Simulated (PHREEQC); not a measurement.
PHREEQC input (ion-association model, wateq4f.dat):

```
SOLUTION_SPECIES
  PO4-3 + 3H+ = H3PO4  # constants of phreeqc.dat
    -log_k 21.721
    -delta_h -10.1 kJ
SOLUTION 1
  temp 2.5
  units mol/kgw
  pH 7 charge
  P 0.187
  Na 0.11
  K 0.154
END
```

Output (species under 1e-10 mol/kgw left out):

```
Initial solution 1.

-----------------------------Solution composition------------------------------

	Elements           Molality       Moles

	K                 1.540e-01   1.540e-01
	Na                1.100e-01   1.100e-01
	P                 1.870e-01   1.870e-01

----------------------------Description of solution----------------------------

                                       pH  =   6.617      Charge balance
                                       pe  =   4.000
                        Activity of water  =   0.992
                 Ionic strength (mol/kgw)  =   3.237e-01
                       Mass of water (kg)  =   1.000e+00
                 Total alkalinity (eq/kg)  =   7.700e-02
                       Temperature (°C)  =   2.50
                  Electrical balance (eq)  =  -8.306e-17
 Percent error, 100*(Cat-|An|)/(Cat+|An|)  =  -0.00
                               Iterations  =   9
                                  Total H  = 1.113094e+02
                                  Total O  = 5.625422e+01

----------------------------Distribution of species----------------------------

                                               Log       Log       Log    mole V
   Species          Molality    Activity  Molality  Activity     Gamma  cm³/mol

   H+              3.074e-07   2.413e-07    -6.512    -6.617    -0.105      0.00
   OH-             8.884e-09   6.005e-09    -8.051    -8.221    -0.170     (0)
   H2O             5.551e+01   9.925e-01     1.744    -0.003     0.000     18.02
K             1.540e-01
   K+              1.491e-01   1.019e-01    -0.827    -0.992    -0.165     (0)
   KHPO4-          4.907e-03   3.553e-03    -2.309    -2.449    -0.140     (0)
Na            1.100e-01
   Na+             1.063e-01   7.755e-02    -0.974    -1.110    -0.137     (0)
   NaHPO4-         3.734e-03   2.704e-03    -2.428    -2.568    -0.140     (0)
P             1.870e-01
   H2PO4-          1.100e-01   7.965e-02    -0.959    -1.099    -0.140     (0)
   HPO4-2          6.836e-02   1.788e-02    -1.165    -1.748    -0.582     (0)
   KHPO4-          4.907e-03   3.553e-03    -2.309    -2.449    -0.140     (0)
   NaHPO4-         3.734e-03   2.704e-03    -2.428    -2.568    -0.140     (0)
   H3PO4           1.965e-06   2.117e-06    -5.707    -5.674     0.032     (0)
   PO4-3           4.198e-07   2.054e-08    -6.377    -7.687    -1.310     (0)

------------------------------Saturation indices-------------------------------

  Phase               SI** log IAP   log K(275 K,   1 atm)

  H2(g)           -21.23    -24.28   -3.04  H2
  H2O(g)           -2.14     -0.00    2.14  H2O
  O2(g)           -48.99    -51.68   -2.69  O2

**For a gas, SI = log10(fugacity). Fugacity = pressure * phi / 1 atm.
  For ideal gases, phi = 1.
```

Precipitation was switched off in this run. Species that the database lacks are ignored. H3PO4, which wateq4f.dat lacks, is added to it with the constant of phreeqc.dat. At this temperature some constants are extrapolated from 25 °C, and those without enthalpy data are left unchanged. Rows of some solids may be left out of the saturation table. The pe isn't typed and stays at its default of 4, so the indices of metals, sulfur and redox gases mean little. Solids whose constants lack an enthalpy keep their 25 °C log K in the table.
